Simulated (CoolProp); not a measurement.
The fluid at 271.64 K and 0.0382 MPa is throttled through a valve to 0.0055 MPa with no heat exchange. The same conditions are run with several fluids, on thermodynamics alone (safety and materials aside).

The numbers come from the reference Helmholtz-energy equation of state of each fluid (R1234ze(E): Thol 2016; R124: de Vries 1995; oxygen: Schmidt 1985; n-perfluorobutane: Gao 2022; isobutene: Lemmon 2005) in CoolProp.

Question: Rank R1234ze(E), R124, oxygen, n-perfluorobutane, isobutene by temperature change (K), highest first.

Answer: oxygen (-0.1), n-perfluorobutane (-0.6), R1234ze(E) (-0.9), R124 (-1.0), isobutene (-1.3)

```tsv
fluid	final density (kg/m³)
R1234ze(E)	0.279
R124	0.334
oxygen	0.0780
n-perfluorobutane	0.582
isobutene	0.138
```
